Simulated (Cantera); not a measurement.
# Premixed flame

A freely propagating, adiabatic, planar premixed flame of 3.48 % C2H6, 17.9 % O2, 78.6 % N2, equivalence ratio 0.68, unburnt at 450 K and 975 Torr; mixture-averaged transport, grid criteria slope 0.08 and curve 0.16, no radiation.

Cantera simulation using GRI-Mech 3.0 (53 species, 325 reactions); the numbers are that mechanism's predictions, not measurements. Burning velocities carry a grid error of a few per cent, more on coarse grids.

| z (mm) | T (K) | u (m/s) | x C2H6 | x O2 | x NO2 | x CH4 | x CH2O | x NO |
|---|---|---|---|---|---|---|---|---|
| -1.42 | 451 | 0.319 | 0.0348 | 0.179 | <1e-8 | 7.26e-7 | 2.63e-7 | <1e-8 |
| -0.950 | 456 | 0.323 | 0.0347 | 0.178 | <1e-8 | 6.67e-6 | 3.94e-6 | <1e-8 |
| -0.712 | 472 | 0.335 | 0.0345 | 0.177 | 1.49e-8 | 2.28e-5 | 1.81e-5 | <1e-8 |
| -0.475 | 548 | 0.390 | 0.0331 | 0.171 | 8.13e-8 | 9.60e-5 | 0.000115 | 1.05e-8 |
| -0.237 | 857 | 0.618 | 0.0237 | 0.143 | 2.87e-7 | 0.000391 | 0.000717 | 2.04e-7 |
| -0.119 | 1160 | 0.843 | 0.0111 | 0.114 | 1.51e-7 | 0.000672 | 0.00119 | 7.62e-7 |
| 0 | 1470 | 1.08 | 0.000779 | 0.0827 | 1.18e-8 | 0.000499 | 0.000450 | 1.56e-6 |
| 0.119 | 1599 | 1.17 | 1.31e-6 | 0.0672 | <1e-8 | 4.54e-5 | 1.96e-5 | 2.46e-6 |
| 0.237 | 1656 | 1.20 | <1e-8 | 0.0620 | <1e-8 | 1.88e-6 | 5.00e-7 | 3.23e-6 |
| 0.475 | 1722 | 1.25 | <1e-8 | 0.0583 | <1e-8 | <1e-8 | <1e-8 | 4.23e-6 |
| 0.950 | 1778 | 1.28 | <1e-8 | 0.0563 | <1e-8 | <1e-8 | <1e-8 | 5.24e-6 |
| 1.90 | 1808 | 1.30 | <1e-8 | 0.0557 | <1e-8 | <1e-8 | <1e-8 | 5.98e-6 |
| 3.80 | 1820 | 1.31 | <1e-8 | 0.0556 | 1.02e-8 | <1e-8 | <1e-8 | 6.40e-6 |
x: mole fraction of selected species; z is measured from the peak of heat release.

```json
{
  "laminar_burning_velocity": "31.8 cm/s",
  "thermal_thickness": "0.475 mm",
  "peak x(CH4)": "0.000732",
  "peak x(CH2O)": "0.00119",
  "grid_points": "134"
}
```
